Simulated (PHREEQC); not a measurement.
Part of a PHREEQC output (ion-association model, phreeqc.dat) (species under 1e-09 mol/kgw left out):

```
Initial solution 1.

-----------------------------Solution composition------------------------------

	Elements           Molality       Moles

	Ca                1.174e-02   1.174e-02
	Cl                8.661e-03   8.661e-03
	K                 1.124e-02   1.124e-02
	Mg                1.321e-03   1.321e-03
	N(5)              5.162e-04   5.162e-04
	Na                1.611e-02   1.611e-02
	S(6)              1.849e-02   1.849e-02

----------------------------Description of solution----------------------------

                                       pH  =   3.010
                                       pe  =   9.200
    Specific Conductance (µS/cm,  25°C)  = 4664
                        Density (g/cm³)  =   1.00009
                               Volume (L)  =   1.00333
                        Activity of water  =   0.999
                 Ionic strength (mol/kgw)  =   6.302e-02
                       Mass of water (kg)  =   1.000e+00
                 Total alkalinity (eq/kg)  =  -1.842e-03
                       Temperature (°C)  =  25.00
                  Electrical balance (eq)  =   9.158e-03
 Percent error, 100*(Cat-|An|)/(Cat+|An|)  =  11.14
                               Iterations  =   5
                                  Total H  = 1.110143e+02
                                  Total O  = 5.558172e+01

----------------------------Distribution of species----------------------------

                                               Log       Log       Log    mole V
   Species          Molality    Activity  Molality  Activity     Gamma  cm³/mol

   H+              1.157e-03   9.772e-04    -2.937    -3.010    -0.073      0.00
   H2O             5.551e+01   9.989e-01     1.744    -0.000     0.000     18.07
Ca            1.174e-02
   Ca+2            8.168e-03   3.630e-03    -2.088    -2.440    -0.352    -17.56
   CaSO4           3.545e-03   3.597e-03    -2.450    -2.444     0.006      7.50
   CaHSO4+         2.861e-05   2.311e-05    -4.544    -4.636    -0.093     (0)
Cl            8.661e-03
   Cl-             8.661e-03   6.920e-03    -2.062    -2.160    -0.097     18.28
K             1.124e-02
   K+              1.083e-02   8.630e-03    -1.966    -2.064    -0.098      9.19
   KSO4-           4.144e-04   3.380e-04    -3.383    -3.471    -0.089     34.31
Mg            1.321e-03
   Mg+2            8.312e-04   3.802e-04    -3.080    -3.420    -0.340    -21.26
   MgSO4           4.895e-04   4.967e-04    -3.310    -3.304     0.006      5.84
N(5)          5.162e-04
   NO3-            5.162e-04   4.076e-04    -3.287    -3.390    -0.103     29.70
Na            1.611e-02
   Na+             1.567e-02   1.272e-02    -1.805    -1.896    -0.091     -1.18
   NaSO4-          4.356e-04   3.552e-04    -3.361    -3.449    -0.089     15.70
S(6)          1.849e-02
   SO4-2           1.292e-02   5.573e-03    -1.889    -2.254    -0.365     15.34
   CaSO4           3.545e-03   3.597e-03    -2.450    -2.444     0.006      7.50
   HSO4-           6.555e-04   5.295e-04    -3.183    -3.276    -0.093     40.48
   MgSO4           4.895e-04   4.967e-04    -3.310    -3.304     0.006      5.84
   NaSO4-          4.356e-04   3.552e-04    -3.361    -3.449    -0.089     15.70
   KSO4-           4.144e-04   3.380e-04    -3.383    -3.471    -0.089     34.31
   CaHSO4+         2.861e-05   2.311e-05    -4.544    -4.636    -0.093     (0)

------------------------------Saturation indices-------------------------------

  Phase               SI** log IAP   log K(298 K,   1 atm)

  Gypsum           -0.11     -4.69   -4.58  CaSO4:2H2O
  H2(g)           -24.47    -27.57   -3.10  H2
  H2O(g)           -1.50     -0.00    1.50  H2O
  Halite           -5.63     -4.06    1.57  NaCl
  O2(g)           -34.35    -37.24   -2.89  O2
  Sylvite          -5.12     -4.22    0.90  KCl

**For a gas, SI = log10(fugacity). Fugacity = pressure * phi / 1 atm.
  For ideal gases, phi = 1.
```

Task: What share of the Ca does its main species hold, and what mean charge does dissolved Ca carry?

Result: Ca+2 holds 70 % of the Ca; over all its species the charge per Ca is 1.39.

Precipitation was switched off in this run. Rows of some solids may be left out of the saturation table.
